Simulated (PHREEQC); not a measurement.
Part of a PHREEQC output (Pitzer model, pitzer.dat) (species under 1e-09 mol/kgw left out):

```
Initial solution 1.

-----------------------------Solution composition------------------------------

	Elements           Molality       Moles

	B                 6.800e-02   6.800e-02
	Na                3.400e-02   3.400e-02
	S(6)              2.900e+00   2.900e+00
	Si                5.400e-04   5.400e-04

----------------------------Description of solution----------------------------

                                       pH  =  -1.067      Charge balance
                                       pe  =   4.000
    Specific Conductance (µS/cm,  25°C)  = 549964
                        Density (g/cm³)  =   1.15622
                               Volume (L)  =   1.11522
                        Activity of water  =   0.857
                 Ionic strength (mol/kgw)  =   4.255e+00
                       Mass of water (kg)  =   1.000e+00
                 Total alkalinity (eq/kg)  =  -5.766e+00
                       Temperature (°C)  =  25.00
                  Electrical balance (eq)  =   7.816e-14
 Percent error, 100*(Cat-|An|)/(Cat+|An|)  =   0.00
                               Iterations  =  28
                         Gamma iterations  =   7
                      Osmotic coefficient  =   1.30489
                         Density of water  =   0.99704
                                  Total H  = 1.169846e+02
                                  Total O  = 6.731238e+01

----------------------------Distribution of species----------------------------

                                                    MacInnes  MacInnes
                                MacInnes       Log       Log       Log    mole V
   Species          Molality    Activity  Molality  Activity     Gamma  cm³/mol

   H+              3.543e+00   1.167e+01     0.549     1.067     0.518      0.00
   H2O             5.551e+01   8.574e-01     1.744    -0.067     0.000     18.07
B             6.800e-02
   B(OH)3          6.800e-02   6.929e-02    -1.167    -1.159     0.008     39.23
Na            3.400e-02
   Na+             3.400e-02   6.159e-02    -1.469    -1.211     0.258      0.83
S(6)          2.900e+00
   HSO4-           2.223e+00   1.686e+00     0.347     0.227    -0.120     41.83
   SO4-2           6.773e-01   1.516e-03    -0.169    -2.819    -2.650     24.45
Si            5.400e-04
   H4SiO4          5.400e-04   4.831e-04    -3.268    -3.316    -0.048     52.08

------------------------------Saturation indices-------------------------------

  Phase               SI** log IAP   log K(298 K,   1 atm)

  Borax           -21.99     -9.53   12.46  Na2(B4O5(OH)4):8H2O
  Boric_acid,s     -1.13     -1.16   -0.03  B(OH)3
  Chalcedony        0.37     -3.18   -3.55  SiO2
  H2O(g)           -1.57     -0.07    1.50  H2O
  Mirabilite       -4.67     -5.91   -1.24  Na2SO4:10H2O
  NaB5O8:5H2O     -13.84     -7.94    5.89  NaB5O8:5H2O
  NaBO2:4H2O      -13.21     -3.64    9.57  NaBO2:4H2O
  Quartz            0.80     -3.18   -3.98  SiO2
  SiO2(a)          -0.52     -3.18   -2.66  SiO2
  Thenardite       -4.94     -5.24   -0.30  Na2SO4

**For a gas, SI = log10(fugacity). Fugacity = pressure * phi / 1 atm.
  For ideal gases, phi = 1.
```

Q: What share of the S does its main species hold, and what mean charge does dissolved S carry?

A: HSO4- holds 77 % of the S; over all its species the charge per S is -1.23.

Precipitation was switched off in this run. In brines, pH and single-ion activities rest on the MacInnes convention. Rows of some solids may be left out of the saturation table. The pe isn't typed and stays at its default of 4, so the indices of metals, sulfur and redox gases mean little.
